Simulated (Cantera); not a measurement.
Input (Python, Cantera) and output of one run.

```python
import numpy as np
import cantera as ct

gas_names = """
    O2 N2
""".split()
cond_names = """
    VN(s) VO(s) VO(L)
""".split()


def load(file, names, dense=False):
    # The tables refer to 1 bar. Condensed volumes are neglected.
    table = {s.name: s for s in ct.Species.list_from_file(file)}
    out = []
    for n in names:
        d = dict(table[n].input_data)
        d["thermo"] = dict(d["thermo"], **{"reference-pressure": 1e5})
        if dense:
            d["equation-of-state"] = {"model": "constant-volume", "density": "1e6 g/cm^3"}
        out.append(ct.Species.from_dict(d))
    return out


species = {s.name: s for s in load("nasa_gas.yaml", gas_names) + load("nasa_condensed.yaml", cond_names)}
# Each term lists the table entries of one substance; the one whose range holds T is used.
reactions = {
    '2 VN + O2(g) = 2 VO + N2(g)':
        [(-2, ['VN(s)']), (-1, ['O2']), (2, ['VO(s)', 'VO(L)']), (1, ['N2'])],
}


def pick(names, T):
    return next(species[n] for n in names if species[n].thermo.min_temp <= T <= species[n].thermo.max_temp)


results = []
for label, terms in reactions.items():
    print(label)
    print("     T/K   dH/kJ  dS/(J/K)   dG/kJ   log10 K")
    for T in [775, 925, 1075, 1225, 1375, 1525, 1675, 1825, 1975]:
        used = [(nu, pick(names, T)) for nu, names in terms]
        dH = sum(nu * s.thermo.h(T) for nu, s in used) / 1e6
        dS = sum(nu * s.thermo.s(T) for nu, s in used) / 1e3
        dG = dH - T * dS / 1e3
        logK = -dG * 1e6 / (ct.gas_constant * T * np.log(10))
        results.append((label, T, dH, dS, dG, logK, [s.name for _, s in used]))
        print(f"{T:8g} {dH:8.1f} {dS:8.1f} {dG:8.1f} {logK:8.2f}")
```

Result:

```
2 VN + O2(g) = 2 VO + N2(g)
     T/K   dH/kJ  dS/(J/K)   dG/kJ   log10 K
     775   -424.4      0.2   -424.6    28.62
     925   -422.9      1.9   -424.7    23.98
    1075   -421.2      3.7   -425.1    20.66
    1225   -419.3      5.4   -425.8    18.16
    1375   -417.1      7.1   -426.8    16.21
    1525   -414.6      8.7   -427.9    14.66
    1675   -411.9     10.4   -429.4    13.39
    1825   -409.1     12.1   -431.1    12.34
    1975   -405.9     13.7   -433.0    11.45
```

Cantera with NASA thermochemical tables; ideal gases at 1 bar, condensed phases pure. VN, VO: taken at fixed stoichiometry. Condensed species are held in their standard states even where they would react or evaporate.
